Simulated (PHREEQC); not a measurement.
Predominance of Mn at 25 °C: total Mn 0.002 mol/kgw, in an inert sodium salt; pH is set by adding NaOH or an inert acid, and the ionic strength runs from 0.011 to 0.54 mol/kgw over the map. No CO2 enters from the air. The second axis is log10 of total C(4) in mol/kgw; Mn is present as Mn(2), closed to oxygen. Only these solids could form: Rhodochrosite, Pyrochroite.  Each point names the form that holds most of the Mn.

The numbers come from PHREEQC with the ion-association model, wateq4f.dat.

```
log total C(4) | pH from 4 to 13 in steps of 0.56
    -1 | 11333333333333322
  -1.5 | 11133333333333322
    -2 | 11133333333333322
  -2.5 | 11113333333333222
    -3 | 11111111333322222
  -3.5 | 11111111112222222
    -4 | 11111111112222222
  -4.5 | 11111111112222222
    -5 | 11111111112222222
  -5.5 | 11111111112222222
    -6 | 11111111112222222
  -6.5 | 11111111112222222
    -7 | 11111111112222222
```

Key: 1 = Mn+2, 2 = Pyrochroite (solid), 3 = Rhodochrosite (solid).

Phases and species missing from the database can't appear, and slow reactions may keep a real system off this map.
